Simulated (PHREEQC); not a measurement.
PHREEQC input (ion-association model, wateq4f.dat):

```
SOLUTION 1
  temp 85
  units mol/kgw
  pH 7 charge
  F 0.047
  N(-3) 0.00049
  Cl 0.00056
  K 0.00056
END
```

Output (species under 1e-10 mol/kgw left out):

```
Initial solution 1.

-----------------------------Solution composition------------------------------

	Elements           Molality       Moles

	Cl                5.600e-04   5.600e-04
	F                 4.700e-02   4.700e-02
	K                 5.600e-04   5.600e-04
	N(-3)             4.900e-04   4.900e-04

----------------------------Description of solution----------------------------

                                       pH  =   2.529      Charge balance
                                       pe  =   4.000
                        Activity of water  =   0.999
                 Ionic strength (mol/kgw)  =   4.227e-03
                       Mass of water (kg)  =   1.000e+00
                 Total alkalinity (eq/kg)  =  -4.651e-02
                       Temperature (°C)  =  85.00
                  Electrical balance (eq)  =  -1.548e-15
 Percent error, 100*(Cat-|An|)/(Cat+|An|)  =  -0.00
                               Iterations  =   9
                                  Total H  = 1.110609e+02
                                  Total O  = 5.550622e+01

----------------------------Distribution of species----------------------------

                                               Log       Log       Log    mole V
   Species          Molality    Activity  Molality  Activity     Gamma  cm³/mol

   H+              3.177e-03   2.956e-03    -2.498    -2.529    -0.031      0.00
   OH-             1.109e-10   1.023e-10    -9.955    -9.990    -0.035     (0)
   H2O             5.551e+01   9.991e-01     1.744    -0.000     0.000     18.60
Cl            5.600e-04
   Cl-             5.600e-04   5.168e-04    -3.252    -3.287    -0.035     (0)
F             4.700e-02
   HF              4.194e-02   4.198e-02    -1.377    -1.377     0.000     (0)
   F-              3.116e-03   2.875e-03    -2.506    -2.541    -0.035     (0)
   HF2-            5.516e-04   5.090e-04    -3.258    -3.293    -0.035     (0)
   H2F2            4.229e-04   4.233e-04    -3.374    -3.373     0.000     (0)
K             5.600e-04
   K+              5.600e-04   5.168e-04    -3.252    -3.287    -0.035     (0)
N(-3)         4.900e-04
   NH4+            4.900e-04   4.525e-04    -3.310    -3.344    -0.035     (0)
   NH3             2.888e-09   2.888e-09    -8.539    -8.539     0.000     (0)

------------------------------Saturation indices-------------------------------

  Phase               SI** log IAP   log K(358 K,   1 atm)

  H2(g)           -13.06    -16.42   -3.37  H2
  H2O(g)           -0.22     -0.00    0.22  H2O
  NH3(g)           -9.31     -8.54    0.77  NH3
  O2(g)           -40.30    -43.41   -3.11  O2

**For a gas, SI = log10(fugacity). Fugacity = pressure * phi / 1 atm.
  For ideal gases, phi = 1.
```

This is a speciation only: nothing precipitates in the calculation. At this temperature some constants are extrapolated from 25 °C, and those without enthalpy data are left unchanged. Rows of some solids may be left out of the saturation table. The pe isn't typed and stays at its default of 4, so the indices of metals, sulfur and redox gases mean little. Solids whose constants lack an enthalpy keep their 25 °C log K in the table.
